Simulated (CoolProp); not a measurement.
A single-stage vapour-compression cycle with R1234yf: evaporating at 225.15 K (dew point), condensing at 258.15 K (bubble point), superheat 8 K, subcooling 0 K, compressor efficiency 0.65, no pressure losses. Each further row changes one setting.

Values from CoolProp's reference Helmholtz-energy equation of state, Lemmon 2022.

```json
[
 {"case": "as stated", "cooling COP": "[?]", "pressure ratio": "4.43", "discharge temperature (K)": "285.4", "refrigerating effect (kJ/kg)": "156", "volumetric capacity (kJ/m³)": "389"},
 {"case": "evaporating temperature 230.15 K", "cooling COP": "4.77", "pressure ratio": "[?]", "discharge temperature (K)": "281.7", "refrigerating effect (kJ/kg)": "160", "volumetric capacity (kJ/m³)": "[?]"},
 {"case": "condensing temperature 253.15 K", "cooling COP": "[?]", "pressure ratio": "[?]", "discharge temperature (K)": "278.4", "refrigerating effect (kJ/kg)": "163", "volumetric capacity (kJ/m³)": "405"},
 {"case": "subcooling 5 K", "cooling COP": "4.03", "pressure ratio": "4.43", "discharge temperature (K)": "285.4", "refrigerating effect (kJ/kg)": "163", "volumetric capacity (kJ/m³)": "405"},
 {"case": "superheat 18 K", "cooling COP": "3.89", "pressure ratio": "4.43", "discharge temperature (K)": "296.1", "refrigerating effect (kJ/kg)": "164", "volumetric capacity (kJ/m³)": "[?]"},
 {"case": "compressor efficiency 0.55", "cooling COP": "3.28", "pressure ratio": "4.43", "discharge temperature (K)": "293.5", "refrigerating effect (kJ/kg)": "156", "volumetric capacity (kJ/m³)": "389"}
]
```

Some entries are withheld; supply them.


- as stated, cooling COP: 3.87
- evaporating temperature 230.15 K, pressure ratio: 3.43
- evaporating temperature 230.15 K, volumetric capacity (kJ/m³): 507
- condensing temperature 253.15 K, cooling COP: 4.67
- condensing temperature 253.15 K, pressure ratio: 3.64
- superheat 18 K, volumetric capacity (kJ/m³): 391
